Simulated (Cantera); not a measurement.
A perfectly stirred reactor is fed with C2H6 : O2 : N2 = 0.0061 : 0.0096 : 1 (molar parts), at 6.50 bar; it is held at 1575 K, and followed from long to short residence time.

Computed with Cantera and GRI-Mech 3.0 (53 species, 325 reactions).

```json
[
 {"quantity": "x(C2H6) at τ = 2.60 s", "before": "1.67e-6", "after": "2.77e-8"},
 {"quantity": "x(O2) at τ = 2.60 s", "before": "4.22e-5", "after": "0.00464"},
 {"quantity": "x(N2O) at τ = 2.60 s", "before": "2.74e-10", "after": "2.60e-7"},
 {"quantity": "x(H) at τ = 2.60 s", "before": "1.72e-6", "after": "7.64e-8"},
 {"quantity": "x(NO) at τ = 2.60 s", "before": "4.45e-8", "after": "3.47e-6"},
 {"quantity": "x(C2H6) at τ = 44.0 ms", "before": "2.86e-5", "after": "5.12e-7"},
 {"quantity": "x(O2) at τ = 44.0 ms", "before": "0.000524", "after": "0.00467"},
 {"quantity": "x(N2O) at τ = 44.0 ms", "before": "6.05e-9", "after": "1.66e-6"},
 {"quantity": "x(H) at τ = 44.0 ms", "before": "6.22e-6", "after": "2.51e-6"},
 {"quantity": "x(NO) at τ = 44.0 ms", "before": "9.10e-8", "after": "3.73e-6"}
]
```

Task: Which change was made?
A. C2H6 0.0061 to 0.041 parts
B. temperature 1575 to 1075 K
C. pressure from 6.50 bar to 0.840 bar
D. C2H6 0.0061 to 0.0014 parts

Result: D, C2H6 0.0061 to 0.0014 parts
